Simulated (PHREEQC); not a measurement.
Part of a PHREEQC output (ion-association model, wateq4f.dat) (species under 1e-09 mol/kgw left out):

```
Initial solution 1.

-----------------------------Solution composition------------------------------

	Elements           Molality       Moles

	As(3)             7.500e-02   7.500e-02
	C(4)              7.100e-04   7.100e-04
	Na                7.100e-04   7.100e-04

----------------------------Description of solution----------------------------

                                       pH  =   6.765      Charge balance
                                       pe  =   4.000
                        Activity of water  =   0.999
                 Ionic strength (mol/kgw)  =   7.101e-04
                       Mass of water (kg)  =   1.000e+00
                 Total alkalinity (eq/kg)  =   7.100e-04
                       Total CO2 (mol/kg)  =   7.100e-04
                       Temperature (°C)  =  15.00
                  Electrical balance (eq)  =   4.975e-17
 Percent error, 100*(Cat-|An|)/(Cat+|An|)  =   0.00
                               Iterations  =   5
                                  Total H  = 1.112377e+02
                                  Total O  = 5.573313e+01

----------------------------Distribution of species----------------------------

                                               Log       Log       Log    mole V
   Species          Molality    Activity  Molality  Activity     Gamma  cm³/mol

   H+              1.766e-07   1.717e-07    -6.753    -6.765    -0.012      0.00
   OH-             2.702e-08   2.622e-08    -7.568    -7.581    -0.013     (0)
   H2O             5.551e+01   9.987e-01     1.744    -0.001     0.000     18.03
As(3)         7.500e-02
   H3AsO3          7.478e-02   7.480e-02    -1.126    -1.126     0.000     (0)
   H2AsO3-         2.161e-04   2.098e-04    -3.665    -3.678    -0.013     (0)
   H4AsO3+         6.554e-09   6.362e-09    -8.184    -8.196    -0.013     (0)
C(4)          7.100e-04
   HCO3-           4.936e-04   4.793e-04    -3.307    -3.319    -0.013     (0)
   CO2             2.161e-04   2.161e-04    -3.665    -3.665     0.000     (0)
   NaHCO3          1.857e-07   1.857e-07    -6.731    -6.731     0.000     (0)
   CO3-2           1.171e-07   1.041e-07    -6.931    -6.982    -0.051     (0)
Na            7.100e-04
   Na+             7.098e-04   6.891e-04    -3.149    -3.162    -0.013     (0)
   NaHCO3          1.857e-07   1.857e-07    -6.731    -6.731     0.000     (0)

------------------------------Saturation indices-------------------------------

  Phase               SI** log IAP   log K(288 K,   1 atm)

  Arsenolite       -0.69     -2.25   -1.56  As2O3
  As_native       -20.19    -33.42  -13.23  As
  Claudetite       -0.74     -2.25   -1.51  As2O3
  CO2(g)           -2.32     -3.67   -1.34  CO2
  H2(g)           -21.53    -24.64   -3.11  H2
  H2O(g)           -1.78     -0.00    1.78  H2O
  Nahcolite        -5.84     -6.48   -0.64  NaHCO3
  Natron          -11.60    -13.31   -1.71  Na2CO3:10H2O
  O2(g)           -43.64    -46.45   -2.81  O2
  Thermonatrite   -13.50    -13.31    0.20  Na2CO3:H2O
  Trona           -19.45    -19.79   -0.34  NaHCO3:Na2CO3:2H2O

**For a gas, SI = log10(fugacity). Fugacity = pressure * phi / 1 atm.
  For ideal gases, phi = 1.
```

What share of the C does its main species hold, and what mean charge does dissolved C carry?

HCO3- holds 70 % of the C; over all its species the charge per C is -0.70.

Precipitation was switched off in this run. Rows of some solids may be left out of the saturation table. The pe isn't typed and stays at its default of 4, so the indices of metals, sulfur and redox gases mean little. Solids whose constants lack an enthalpy keep their 25 °C log K in the table.
